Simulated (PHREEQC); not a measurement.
Part of a PHREEQC output (ion-association model, phreeqc.dat) (species under 1e-09 mol/kgw left out):

```
Initial solution 1.

-----------------------------Solution composition------------------------------

	Elements           Molality       Moles

	B                 2.700e-01   2.700e-01
	K                 2.900e-02   2.900e-02
	S(6)              2.900e-02   2.900e-02
	Tma               3.900e-03   3.900e-03

----------------------------Description of solution----------------------------

                                       pH  =   1.915      Charge balance
                                       pe  =   4.000
    Specific Conductance (µS/cm,  25°C)  = 8572
                        Density (g/cm³)  =   1.00629
                               Volume (L)  =   1.01455
                        Activity of water  =   0.994
                 Ionic strength (mol/kgw)  =   6.284e-02
                       Mass of water (kg)  =   1.000e+00
                 Total alkalinity (eq/kg)  =  -2.510e-02
                       Temperature (°C)  =  25.00
                  Electrical balance (eq)  =   1.844e-13
 Percent error, 100*(Cat-|An|)/(Cat+|An|)  =   0.00
                               Iterations  =   9
                                  Total H  = 1.118475e+02
                                  Total O  = 5.643222e+01

----------------------------Distribution of species----------------------------

                                               Log       Log       Log    mole V
   Species          Molality    Activity  Molality  Activity     Gamma  cm³/mol

   H+              1.441e-02   1.217e-02    -1.841    -1.915    -0.073      0.00
   H2O             5.551e+01   9.941e-01     1.744    -0.003     0.000     18.07
B             2.700e-01
   H3BO3           2.700e-01   2.739e-01    -0.569    -0.562     0.006     39.23
   H2BO3-          1.604e-08   1.296e-08    -7.795    -7.887    -0.093     (0)
K             2.900e-02
   K+              2.761e-02   2.202e-02    -1.559    -1.657    -0.098      9.19
   KSO4-           1.386e-03   1.130e-03    -2.858    -2.947    -0.088     34.31
S(6)          2.900e-02
   SO4-2           1.692e-02   7.305e-03    -1.772    -2.136    -0.365     15.34
   HSO4-           1.069e-02   8.640e-03    -1.971    -2.063    -0.093     40.48
   KSO4-           1.386e-03   1.130e-03    -2.858    -2.947    -0.088     34.31
Tma           3.900e-03
   Tma+            3.900e-03   3.125e-03    -2.409    -2.505    -0.096     (0)

------------------------------Saturation indices-------------------------------

  Phase               SI** log IAP   log K(298 K,   1 atm)

  H2(g)           -11.88    -14.98   -3.10  H2
  H2O(g)           -1.51     -0.00    1.50  H2O
  O2(g)           -59.53    -62.43   -2.89  O2

**For a gas, SI = log10(fugacity). Fugacity = pressure * phi / 1 atm.
  For ideal gases, phi = 1.
```

Question: What share of the K does its main species hold, and what mean charge does dissolved K carry?

Answer: K+ holds 95 % of the K; over all its species the charge per K is 0.90.

Precipitation was switched off in this run. (CH3)4N+ isn't in the database: it is added as a free cation with an ion size of 4 Å. Rows of some solids may be left out of the saturation table. The pe isn't typed and stays at its default of 4, so the indices of metals, sulfur and redox gases mean little. The printed conductance leaves out ions that have no diffusion coefficient in the database.
